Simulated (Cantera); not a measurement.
An isothermal, constant-pressure homogeneous reactor starts with C₂H₆ : O₂ : N₂ = 0.015 : 0.0021 : 1 (molar parts), at 1325 K and 5.23 atm. Integrator tolerance rtol = 1e-08.

Computed with Cantera and GRI-Mech 3.0 (53 species, 325 reactions). GRI-Mech 3.0 stops at C3 and has no aromatics, soot or wall deposition, so with more carbon than oxygen in the feed, carbon stays in small species such as C2H2 where larger ones or solid carbon would form.

### Question
What does this change do: C2H6 0.015 to 0.0032 parts?

### Answer
| quantity | before | after |
|---|---|---|
| x(C₂H₆) at 10.0 s | 5.32e-6 (gas-phase equilibrium 1.77e-6) | 1.33e-7 (gas-phase equilibrium 3.49e-9) |
| x(O₂) at 10.0 s | <1e-12 (gas-phase equilibrium <1e-12) | 1.29e-12 (gas-phase equilibrium <1e-12) |
| x(C₂H₄) at 10.0 s | 0.00175 (gas-phase equilibrium 0.000376) | 8.05e-5 (gas-phase equilibrium 2.05e-6) |
| x(NO) at 10.0 s | <1e-12 (gas-phase equilibrium <1e-12) | 1.80e-10 (gas-phase equilibrium <1e-12) |
| x(HCN) at 10.0 s | 7.22e-9 (gas-phase equilibrium 0.0158) | 5.26e-8 (gas-phase equilibrium 0.00198) |
| x(H) at 10.0 s | 1.24e-7 (gas-phase equilibrium 1.08e-7) | 4.95e-8 (gas-phase equilibrium 6.47e-8) |
| x(CH₂CO) at 10.0 s | 6.78e-8 (gas-phase equilibrium 3.47e-9) | 3.55e-8 (gas-phase equilibrium 2.64e-10) |
